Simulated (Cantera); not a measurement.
A closed system holds: 1 mol C2H6, 0.0079 mol O2, 6.1 mol N2, at 13.3 mbar.

Equilibrium computed with Cantera from the NASA thermochemical tables; the gas is ideal and each condensed phase is pure. Candidate condensed phases: C, C6H6, C7H8, C8H18, H2O; 136 gas species. Equilibrium is a limit: real reactors are often held back by kinetics, nucleation or transport.

x: gas mole fraction; n: condensed amount in mol.

| T (°C) | x N2 | x H2 | x H | x HCN | x HNC | n C(graphite) |
|---|---|---|---|---|---|---|
| 950 | 0.669 | 0.329 | 1.49e-6 | 4.49e-5 | 2.51e-7 | 1.98 |
| 1100 | 0.669 | 0.329 | 1.65e-5 | 0.000186 | 2.00e-6 | 1.98 |
| 1250 | 0.669 | 0.329 | 0.000115 | 0.000582 | 1.06e-5 | 1.98 |
| 1400 | 0.668 | 0.328 | 0.000565 | 0.00148 | 4.12e-5 | 1.97 |
| 1550 | 0.667 | 0.326 | 0.00214 | 0.00320 | 0.000128 | 1.95 |
| 1700 | 0.664 | 0.321 | ? | ? | ? | 1.92 |
| 1850 | 0.658 | 0.311 | ? | ? | ? | 1.87 |
| 2000 | 0.647 | 0.293 | 0.0394 | 0.0165 | 0.00145 | 1.80 |
| 2150 | 0.629 | 0.262 | 0.0786 | 0.0236 | 0.00252 | 1.69 |
| 2300 | 0.604 | 0.216 | 0.138 | 0.0306 | 0.00388 | 1.56 |

### Question
What belongs in the gaps?

### Answer

- 1850, x H: 0.0173
- 1850, x HCN: 0.0105
- 1850, x HNC: 0.000738
- 1700, x H: 0.00662
- 1700, x HCN: 0.00611
- 1700, x HNC: 0.000331
